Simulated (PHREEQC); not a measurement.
PHREEQC input (ion-association model, phreeqc.dat):

```
SOLUTION 1
  temp 38
  pressure 100
  units mol/kgw
  pH 7 charge
  Cl 0.094
  Cu(2) 0.017
  B 0.00013
  F 0.00052
  Na 0.06
END
```

Output (species under 1e-08 mol/kgw left out):

```
Initial solution 1.

-----------------------------Solution composition------------------------------

	Elements           Molality       Moles

	B                 1.300e-04   1.300e-04
	Cl                9.400e-02   9.400e-02
	Cu(2)             1.700e-02   1.700e-02
	F                 5.200e-04   5.200e-04
	Na                6.000e-02   6.000e-02

----------------------------Description of solution----------------------------

                                       pH  =   3.506      Charge balance
                                       pe  =   4.000
    Specific Conductance (µS/cm,  38°C)  = 12393
                        Density (g/cm³)  =   1.00174
                               Volume (L)  =   1.00407
                        Activity of water  =   0.997
                 Ionic strength (mol/kgw)  =   1.061e-01
                       Mass of water (kg)  =   1.000e+00
                 Total alkalinity (eq/kg)  =  -5.200e-04
                       Temperature (°C)  =  38.00
                           Pressure (atm)  = 100.00
                  Electrical balance (eq)  =   1.215e-12
 Percent error, 100*(Cat-|An|)/(Cat+|An|)  =   0.00
                               Iterations  =   8
                                  Total H  = 1.110133e+02
                                  Total O  = 5.550661e+01

----------------------------Distribution of species----------------------------

                                               Log       Log       Log    mole V
   Species          Molality    Activity  Molality  Activity     Gamma  cm³/mol

   H+              3.799e-04   3.117e-04    -3.420    -3.506    -0.086      0.00
   H2O             5.551e+01   9.971e-01     1.744    -0.001     0.000     18.07
B             1.300e-04
   H3BO3           1.298e-04   1.330e-04    -3.887    -3.876     0.011     39.76
   BF2(OH)2-       1.807e-07   1.399e-07    -6.743    -6.854    -0.111     (0)
   BF(OH)3-        2.312e-08   1.790e-08    -7.636    -7.747    -0.111     (0)
   BF3OH-          1.169e-08   9.052e-09    -7.932    -8.043    -0.111     (0)
Cl            9.400e-02
   Cl-             9.138e-02   6.934e-02    -1.039    -1.159    -0.120     18.61
   CuCl+           2.477e-03   1.886e-03    -2.606    -2.724    -0.118     -1.83
   CuCl2           7.065e-05   7.240e-05    -4.151    -4.140     0.011     43.70
   CuCl3-          3.714e-08   2.828e-08    -7.430    -7.548    -0.118     (0)
Cu(2)         1.700e-02
   Cu+2            1.442e-02   5.593e-03    -1.841    -2.252    -0.411    -25.17
   CuCl+           2.477e-03   1.886e-03    -2.606    -2.724    -0.118     -1.83
   CuCl2           7.065e-05   7.240e-05    -4.151    -4.140     0.011     43.70
   CuF+            3.400e-05   2.632e-05    -4.469    -4.580    -0.111     (0)
   CuOH+           2.286e-07   1.741e-07    -6.641    -6.759    -0.118     (0)
   Cu2(OH)2+2      1.271e-07   4.567e-08    -6.896    -7.340    -0.444     (0)
   CuCl3-          3.714e-08   2.828e-08    -7.430    -7.548    -0.118     (0)
F             5.200e-04
   F-              3.386e-04   2.551e-04    -3.470    -3.593    -0.123     -0.76
   HF              1.402e-04   1.436e-04    -3.853    -3.843     0.011     13.16
   CuF+            3.400e-05   2.632e-05    -4.469    -4.580    -0.111     (0)
   NaF             6.461e-06   6.621e-06    -5.190    -5.179     0.011      7.93
   HF2-            1.891e-07   1.464e-07    -6.723    -6.834    -0.111     22.78
   BF2(OH)2-       1.807e-07   1.399e-07    -6.743    -6.854    -0.111     (0)
   BF(OH)3-        2.312e-08   1.790e-08    -7.636    -7.747    -0.111     (0)
   BF3OH-          1.169e-08   9.052e-09    -7.932    -8.043    -0.111     (0)
Na            6.000e-02
   Na+             5.999e-02   4.669e-02    -1.222    -1.331    -0.109     -0.22
   NaF             6.461e-06   6.621e-06    -5.190    -5.179     0.011      7.93

------------------------------Saturation indices-------------------------------

  Phase               SI** log IAP   log K(311 K, 100 atm)

  H2(g)           -15.09    -18.26   -3.17  H2
  H2O(g)           -1.16     -0.00    1.15  H2O
  Halite           -4.08     -2.49    1.59  NaCl
  O2(g)           -48.89    -51.92   -3.03  O2

**For a gas, SI = log10(fugacity). Fugacity = pressure * phi / 1 atm.
  For ideal gases, phi = 1.
```

Precipitation was switched off in this run. Complexes and solids missing from the database can't appear. Under pressure, the constants of complexes without a molar volume in the database are unreliable. Away from 25 °C the constants follow the database's enthalpies or fits; those with neither stay at their 25 °C values. Real BF4- forms and hydrolyses slowly; the run takes it at equilibrium. Rows of some solids may be left out of the saturation table. The pe isn't typed and stays at its default of 4, so the indices of metals, sulfur and redox gases mean little. Solids whose constants lack an enthalpy keep their 25 °C log K in the table. Solids without a molar volume get a wrong pressure term in the table.
